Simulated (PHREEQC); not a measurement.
Part of a PHREEQC output (ion-association model, phreeqc.dat) (species under 1e-09 mol/kgw left out):

```
Initial solution 1.

-----------------------------Solution composition------------------------------

	Elements           Molality       Moles

	C(4)              1.200e-05   1.200e-05
	Na                1.100e-01   1.100e-01

----------------------------Description of solution----------------------------

                                       pH  =  11.363      Charge balance
                                       pe  =   4.000
    Specific Conductance (µS/cm,  87°C)  = 60287
                        Density (g/cm³)  =   0.97195
                               Volume (L)  =   1.03338
                        Activity of water  =   0.996
                 Ionic strength (mol/kgw)  =   1.100e-01
                       Mass of water (kg)  =   1.000e+00
                 Total alkalinity (eq/kg)  =   1.100e-01
                       Total CO2 (mol/kg)  =   1.200e-05
                       Temperature (°C)  =  87.00
                  Electrical balance (eq)  =  -1.015e-13
 Percent error, 100*(Cat-|An|)/(Cat+|An|)  =  -0.00
                               Iterations  =   9
                                  Total H  = 1.111224e+02
                                  Total O  = 5.561623e+01

----------------------------Distribution of species----------------------------

                                               Log       Log       Log    mole V
   Species          Molality    Activity  Molality  Activity     Gamma  cm³/mol

   OH-             1.100e-01   8.001e-02    -0.959    -1.097    -0.138     -4.39
   H2O             5.551e+01   9.963e-01     1.744    -0.002     0.000     18.63
C(4)          1.200e-05
   NaCO3-          1.078e-05   8.077e-06    -4.967    -5.093    -0.125     -0.36
   CO3-2           1.185e-06   3.932e-07    -5.926    -6.405    -0.479     -8.83
   HCO3-           3.038e-08   2.305e-08    -7.517    -7.637    -0.120     25.97
Na            1.100e-01
   Na+             1.100e-01   8.287e-02    -0.959    -1.082    -0.123      0.57
   NaCO3-          1.078e-05   8.077e-06    -4.967    -5.093    -0.125     -0.36
O(0)          4.640e-08
   O2              2.320e-08   2.379e-08    -7.635    -7.624     0.011     33.43

------------------------------Saturation indices-------------------------------

  Phase               SI** log IAP   log K(360 K,   1 atm)

  CO2(g)          -10.70    -12.63   -1.93  CO2
  H2(g)           -30.98    -34.10   -3.12  H2
  H2O(g)           -0.22     -0.00    0.21  H2O
  O2(g)            -4.51     -7.62   -3.11  O2

**For a gas, SI = log10(fugacity). Fugacity = pressure * phi / 1 atm.
  For ideal gases, phi = 1.
```

**Question.** What share of the C does its main species hold, and what mean charge does dissolved C carry?

**Answer.** NaCO3- holds 90 % of the C; over all its species the charge per C is -1.10.

No solid was allowed to form. Species that the database lacks are ignored. Constants without temperature data keep their 25 °C values here. Rows of some solids may be left out of the saturation table. The pe isn't typed and stays at its default of 4, so the indices of metals, sulfur and redox gases mean little. Solids whose constants lack an enthalpy keep their 25 °C log K in the table.
